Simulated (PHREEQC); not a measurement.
Part of a PHREEQC output (ion-association model, wateq4f.dat) (species under 1e-09 mol/kgw left out):

```
Initial solution 1.

-----------------------------Solution composition------------------------------

	Elements           Molality       Moles

	C(4)              3.523e-04   3.523e-04  Equilibrium with CO2(g)
	Cl                1.400e-03   1.400e-03
	N(-3)             6.400e-02   6.400e-02
	Na                1.400e-03   1.400e-03
	S(-2)             6.400e-02   6.400e-02

----------------------------Description of solution----------------------------

                                       pH  =   7.766      Charge balance
                                       pe  =   4.000
                        Activity of water  =   0.998
                 Ionic strength (mol/kgw)  =   6.104e-02
                       Mass of water (kg)  =   1.000e+00
                 Total alkalinity (eq/kg)  =   6.400e-02
                       Total CO2 (mol/kg)  =   3.523e-04
                       Temperature (°C)  =  40.00
                  Electrical balance (eq)  =  -7.289e-13
 Percent error, 100*(Cat-|An|)/(Cat+|An|)  =  -0.00
                               Iterations  =  12
                                  Total H  = 1.113331e+02
                                  Total O  = 5.550727e+01

----------------------------Distribution of species----------------------------

                                               Log       Log       Log    mole V
   Species          Molality    Activity  Molality  Activity     Gamma  cm³/mol

   OH-             2.100e-06   1.666e-06    -5.678    -5.778    -0.101     (0)
   H+              2.037e-08   1.715e-08    -7.691    -7.766    -0.075      0.00
   H2O             5.551e+01   9.978e-01     1.744    -0.001     0.000     18.16
C(4)          3.523e-04
   HCO3-           3.405e-04   2.769e-04    -3.468    -3.558    -0.090     (0)
   CO2             9.310e-06   9.442e-06    -5.031    -5.025     0.006     (0)
   CO3-2           2.216e-06   9.688e-07    -5.654    -6.014    -0.359     (0)
   NaHCO3          1.735e-07   1.759e-07    -6.761    -6.755     0.006     (0)
   NaCO3-          5.152e-08   4.189e-08    -7.288    -7.378    -0.090     (0)
Cl            1.400e-03
   Cl-             1.400e-03   1.113e-03    -2.854    -2.954    -0.100     (0)
N(-3)         6.400e-02
   NH4+            5.964e-02   4.800e-02    -1.224    -1.319    -0.094     (0)
   NH3             4.364e-03   4.364e-03    -2.360    -2.360     0.000     (0)
Na            1.400e-03
   Na+             1.400e-03   1.130e-03    -2.854    -2.947    -0.093     (0)
   NaHCO3          1.735e-07   1.759e-07    -6.761    -6.755     0.006     (0)
   NaCO3-          5.152e-08   4.189e-08    -7.288    -7.378    -0.090     (0)
S(-2)         6.400e-02
   HS-             5.928e-02   4.702e-02    -1.227    -1.328    -0.101     (0)
   H2S             4.713e-03   4.780e-03    -2.327    -2.321     0.006     (0)
   S-2             2.053e-06   8.805e-07    -5.688    -6.055    -0.368     (0)

------------------------------Saturation indices-------------------------------

  Phase               SI** log IAP   log K(313 K,   1 atm)

  CO2(g)           -3.40     -5.02   -1.62  CO2
  H2(g)           -23.53    -26.74   -3.21  H2
  H2O(g)           -1.14     -0.00    1.14  H2O
  H2S(g)           -1.16     -2.32   -1.16  H2S
  Halite           -7.51     -5.90    1.61  NaCl
  Nahcolite        -6.09     -6.50   -0.42  NaHCO3
  Natron          -11.16    -11.92   -0.76  Na2CO3:10H2O
  NH3(g)           -3.84     -2.36    1.48  NH3
  O2(g)           -31.30    -34.29   -2.98  O2
  Sulfur           16.69      1.94  -14.75  S
  Thermonatrite   -11.94    -11.91    0.03  Na2CO3:H2O
  Trona           -16.99    -18.41   -1.43  NaHCO3:Na2CO3:2H2O

**For a gas, SI = log10(fugacity). Fugacity = pressure * phi / 1 atm.
  For ideal gases, phi = 1.
```

Task: What share of the S does its main species hold, and what mean charge does dissolved S carry?

Result: HS- holds 93 % of the S; over all its species the charge per S is -0.93.

No solid was allowed to form. Species that the database lacks are ignored. Constants without temperature data keep their 25 °C values here. The polysulfide entries of wateq4f.dat were taken out for this run. Rows of some solids may be left out of the saturation table. The pe isn't typed and stays at its default of 4, so the indices of metals, sulfur and redox gases mean little. Solids whose constants lack an enthalpy keep their 25 °C log K in the table.
